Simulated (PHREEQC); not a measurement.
0.018 g of hydrous ferric oxide (600 m²/g; 0.2 weak and 0.005 strong sites per Fe, Dzombak-Morel constants, diffuse double layer) in 1 kg of water with 0.1 mol/kgw of an inert sodium salt and 0.0069 mmol/kgw BaCl2 and 0.021 mmol/kgw CdCl2, at 25 °C; the pH is set by adding NaOH or the inert anion's acid. Oxygen alone is held at its pressure in air (log pO2 = -0.68). CO2 from the air is kept out. Nothing may precipitate in this run.

Model: ion-association model, wateq4f.dat, run in PHREEQC.

| pH | Ba sorbed (%) | Cd sorbed (%) | surface charge σ (C/m²) | surface potential ψ (mV) |
|---|---|---|---|---|
| 4 | 0.0 | 0.0 | 0.321 | 147 |
| 4.5 | 0.0 | 0.0 | 0.272 | … |
| 5 | 0.0 | 0.0 | 0.215 | 126 |
| 5.5 | 0.0 | 0.2 | 0.159 | 111 |
| 6 | 0.0 | … | 0.112 | … |
| 6.5 | 0.0 | … | 0.076 | 75 |
| 7 | 0.0 | 6.1 | … | 55 |
| 7.5 | 0.0 | 14.0 | … | … |
| 8 | 0.0 | 34.7 | 0.017 | 23 |
| 8.5 | 0.0 | 58.8 | 0.012 | … |
| 9 | 0.0 | 76.7 | 0.006 | 8 |
| 9.5 | 0.0 | 86.8 | 0.000 | 0 |
| 10 | 0.1 | 91.2 | -0.006 | -9 |

Q: Complete the blanks.

A: 
- 4.5, surface potential ψ (mV): 138
- 6, Cd sorbed (%): 1.4
- 6, surface potential ψ (mV): 94
- 6.5, Cd sorbed (%): 3.7
- 7, surface charge σ (C/m²): 0.047
- 7.5, surface charge σ (C/m²): 0.028
- 7.5, surface potential ψ (mV): 36
- 8.5, surface potential ψ (mV): 16

Species that the database lacks are ignored.
